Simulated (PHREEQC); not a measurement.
Part of a PHREEQC output (ion-association model, phreeqc.dat) (species under 1e-09 mol/kgw left out):

```
Initial solution 1.

-----------------------------Solution composition------------------------------

	Elements           Molality       Moles

	Cl                1.020e-04   1.020e-04
	Cu(2)             1.400e-01   1.400e-01
	Fe(3)             3.400e-05   3.400e-05
	N(5)              2.400e-04   2.400e-04
	S(6)              1.400e-01   1.400e-01

----------------------------Description of solution----------------------------

                                       pH  =   3.965      Charge balance
                                       pe  =   4.000
    Specific Conductance (µS/cm,  75°C)  = 24087
                        Density (g/cm³)  =   0.99598
                               Volume (L)  =   1.02650
                        Activity of water  =   0.996
                 Ionic strength (mol/kgw)  =   2.701e-01
                       Mass of water (kg)  =   1.000e+00
                 Total alkalinity (eq/kg)  =  -3.080e-04
                       Temperature (°C)  =  75.00
                  Electrical balance (eq)  =  -3.469e-15
 Percent error, 100*(Cat-|An|)/(Cat+|An|)  =  -0.00
                               Iterations  =  10
                                  Total H  = 1.110141e+02
                                  Total O  = 5.606765e+01

----------------------------Distribution of species----------------------------

                                               Log       Log       Log    mole V
   Species          Molality    Activity  Molality  Activity     Gamma  cm³/mol

   H+              1.409e-04   1.084e-04    -3.851    -3.965    -0.114      0.00
   OH-             2.867e-09   1.887e-09    -8.542    -8.724    -0.182     -3.39
   H2O             5.551e+01   9.965e-01     1.744    -0.002     0.000     18.48
Cl            1.020e-04
   Cl-             7.324e-05   4.898e-05    -4.135    -4.310    -0.175     18.27
   CuCl+           2.876e-05   1.933e-05    -4.541    -4.714    -0.172     -5.85
Cu(2)         1.400e-01
   CuSO4           7.207e-02   7.669e-02    -1.142    -1.115     0.027     16.71
   Cu+2            6.725e-02   1.802e-02    -1.172    -1.744    -0.572    -26.59
   Cu2(OH)2+2      3.272e-04   8.425e-05    -3.485    -4.074    -0.589     (0)
   CuCl+           2.876e-05   1.933e-05    -4.541    -4.714    -0.172     -5.85
   CuOH+           2.464e-06   1.656e-06    -5.608    -5.781    -0.172     (0)
   Cu(OH)2         2.989e-08   3.181e-08    -7.525    -7.498     0.027     (0)
Fe(3)         3.400e-05
   Fe(OH)2+        2.713e-05   1.917e-05    -4.567    -4.717    -0.151     (0)
   FeOH+2          5.241e-06   1.242e-06    -5.281    -5.906    -0.625     (0)
   FeSO4+          1.058e-06   7.379e-07    -5.976    -6.132    -0.156     (0)
   Fe(SO4)2-       4.155e-07   2.960e-07    -6.381    -6.529    -0.147     (0)
   Fe(OH)3         1.379e-07   1.468e-07    -6.860    -6.833     0.027     (0)
   Fe+3            1.779e-08   1.682e-09    -7.750    -8.774    -1.024     (0)
   Fe2(OH)2+4      1.609e-09   7.071e-12    -8.794   -11.151    -2.357     (0)
   FeHSO4+2        1.146e-09   2.952e-10    -8.941    -9.530    -0.589     (0)
N(5)          2.400e-04
   NO3-            2.400e-04   1.541e-04    -3.620    -3.812    -0.192     32.61
S(6)          1.400e-01
   CuSO4           7.207e-02   7.669e-02    -1.142    -1.115     0.027     16.71
   SO4-2           6.712e-02   1.551e-02    -1.173    -1.809    -0.636     18.31
   HSO4-           8.159e-04   5.812e-04    -3.088    -3.236    -0.147     42.03
   FeSO4+          1.058e-06   7.379e-07    -5.976    -6.132    -0.156     (0)
   Fe(SO4)2-       4.155e-07   2.960e-07    -6.381    -6.529    -0.147     (0)
   FeHSO4+2        1.146e-09   2.952e-10    -8.941    -9.530    -0.589     (0)

------------------------------Saturation indices-------------------------------

  Phase               SI** log IAP   log K(348 K,   1 atm)

  Fe(OH)3(a)       -1.78      3.12    4.89  Fe(OH)3
  Goethite          5.64      3.12   -2.52  FeOOH
  H2(g)           -16.13    -19.27   -3.13  H2
  H2O(g)           -0.42     -0.00    0.42  H2O
  Hematite         13.49      6.24   -7.26  Fe2O3
  O2(g)           -36.94    -40.03   -3.10  O2

**For a gas, SI = log10(fugacity). Fugacity = pressure * phi / 1 atm.
  For ideal gases, phi = 1.
```

Question: What share of the S does its main species hold, and what mean charge does dissolved S carry?

Answer: CuSO4 holds 51 % of the S; over all its species the charge per S is -0.96.

Precipitation was switched off in this run. The solution is supersaturated, for example in Hematite (slow to form), Goethite (slow to form), so a real one may precipitate; this is no full list. Complexes and solids missing from the database can't appear. Away from 25 °C the constants follow the database's enthalpies or fits; those with neither stay at their 25 °C values. Rows of some solids may be left out of the saturation table. The pe isn't typed and stays at its default of 4, so the indices of metals, sulfur and redox gases mean little. Solids whose constants lack an enthalpy keep their 25 °C log K in the table.
